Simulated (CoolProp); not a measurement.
A single-stage vapour-compression cycle with the fluid: evaporating at 240.15 K (dew point), condensing at 306.15 K (bubble point), superheat 10 K, subcooling 2 K, compressor efficiency 0.65, no pressure losses. The same conditions are run with several fluids, on thermodynamics alone (safety and materials aside).

Values from CoolProp's reference Helmholtz-energy equation of state of each fluid (R1234yf: Lemmon 2022; CH3F (R41): Lemmon 2006; R143a: Lemmon and Jacobsen 2000; R1123: Akasaka 2020; R407C: Lemmon 2003; R1234ze(E): Thol 2016). Blends and air are pseudo-pure fits.

Question: Rank R1234yf, CH3F (R41), R143a, R1123, R407C, R1234ze(E) by cooling COP, highest first.

Answer: R1234ze(E) (1.72), R1234yf (1.64), R143a (1.61), R407C (1.52), R1123 (1.51), CH3F (R41) (1.41)

```
fluid       pressure ratio  discharge temperature (K)  refrigerating effect (kJ/kg)  volumetric capacity (kJ/m³)
----------  --------------  -------------------------  ----------------------------  ---------------------------
R1234yf               9.82                      335.1                           107                          528
CH3F (R41)            6.22                      420.5                           258                         3550
R143a                 8.13                      350.8                           129                         1060
R1123                 7.19                      358.4                           116                         1770
R407C                 12.2                      380.9                           154                          799
R1234ze(E)            12.0                      342.7                           127                          375
```
